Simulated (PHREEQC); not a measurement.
Part of a PHREEQC output (ion-association model, wateq4f.dat) (species under 1e-09 mol/kgw left out):

```
Initial solution 1.

-----------------------------Solution composition------------------------------

	Elements           Molality       Moles

	Fe(2)             1.800e-03   1.800e-03
	Mg                4.300e-04   4.300e-04
	Ni                8.000e-02   8.000e-02
	S(6)              8.223e-02   8.223e-02

----------------------------Description of solution----------------------------

                                       pH  =   5.592      Charge balance
                                       pe  =   4.000
                        Activity of water  =   0.998
                 Ionic strength (mol/kgw)  =   1.707e-01
                       Mass of water (kg)  =   1.000e+00
                 Total alkalinity (eq/kg)  =  -8.446e-18
                       Temperature (°C)  =  73.00
                  Electrical balance (eq)  =   4.992e-14
 Percent error, 100*(Cat-|An|)/(Cat+|An|)  =   0.00
                               Iterations  =   8
                                  Total H  = 1.110125e+02
                                  Total O  = 5.583515e+01

----------------------------Distribution of species----------------------------

                                               Log       Log       Log    mole V
   Species          Molality    Activity  Molality  Activity     Gamma  cm³/mol

   H+              3.248e-06   2.561e-06    -5.488    -5.592    -0.103      0.00
   OH-             9.924e-08   6.927e-08    -7.003    -7.159    -0.156     (0)
   H2O             5.551e+01   9.979e-01     1.744    -0.001     0.000     18.46
Fe(2)         1.800e-03
   FeSO4           1.033e-03   1.075e-03    -2.986    -2.969     0.017     (0)
   Fe+2            7.656e-04   2.388e-04    -3.116    -3.622    -0.506     (0)
   FeOH+           8.854e-07   6.460e-07    -6.053    -6.190    -0.137     (0)
   FeHSO4+         3.902e-08   2.856e-08    -7.409    -7.544    -0.136     (0)
Mg            4.300e-04
   MgSO4           3.073e-04   3.196e-04    -3.512    -3.495     0.017     (0)
   Mg+2            1.227e-04   3.954e-05    -3.911    -4.403    -0.492     (0)
   MgOH+           3.097e-09   2.339e-09    -8.509    -8.631    -0.122     (0)
Ni            8.000e-02
   Ni+2            4.178e-02   1.199e-02    -1.379    -1.921    -0.542     (0)
   NiSO4           3.814e-02   3.967e-02    -1.419    -1.402     0.017     (0)
   Ni(SO4)2-2      6.182e-05   1.775e-05    -4.209    -4.751    -0.542     (0)
   NiOH+           1.612e-05   1.180e-05    -4.793    -4.928    -0.136     (0)
S(6)          8.223e-02
   SO4-2           4.261e-02   1.189e-02    -1.371    -1.925    -0.554     (0)
   NiSO4           3.814e-02   3.967e-02    -1.419    -1.402     0.017     (0)
   FeSO4           1.033e-03   1.075e-03    -2.986    -2.969     0.017     (0)
   MgSO4           3.073e-04   3.196e-04    -3.512    -3.495     0.017     (0)
   Ni(SO4)2-2      6.182e-05   1.775e-05    -4.209    -4.751    -0.542     (0)
   HSO4-           1.382e-05   9.951e-06    -4.859    -5.002    -0.143     (0)
   FeHSO4+         3.902e-08   2.856e-08    -7.409    -7.544    -0.136     (0)

------------------------------Saturation indices-------------------------------

  Phase               SI** log IAP   log K(346 K,   1 atm)

  Brucite          -7.31      6.78   14.09  Mg(OH)2
  Bunsenite        -0.76      9.26   10.02  NiO
  Epsomite         -4.48     -6.33   -1.85  MgSO4:7H2O
  H2(g)           -19.18    -22.51   -3.33  H2
  H2O(g)           -0.44     -0.00    0.44  H2O
  Melanterite      -3.77     -5.55   -1.78  FeSO4:7H2O
  Morenosite       -1.79     -3.85   -2.06  NiSO4:7H2O
  Ni(OH)2          -4.63      9.26   13.89  Ni(OH)2
  Ni4(OH)6SO4      -8.07     23.93   32.00  Ni4(OH)6SO4
  O2(g)           -30.92    -34.02   -3.09  O2
  Retgersite       -1.92     -3.85   -1.93  NiSO4:6H2O

**For a gas, SI = log10(fugacity). Fugacity = pressure * phi / 1 atm.
  For ideal gases, phi = 1.
```

What share of the Fe does its main species hold, and what mean charge does dissolved Fe carry?

FeSO4 holds 57 % of the Fe; over all its species the charge per Fe is 0.85.

Precipitation was switched off in this run. At this temperature some constants are extrapolated from 25 °C, and those without enthalpy data are left unchanged. Rows of some solids may be left out of the saturation table. The pe isn't typed and stays at its default of 4, so the indices of metals, sulfur and redox gases mean little. Solids whose constants lack an enthalpy keep their 25 °C log K in the table.
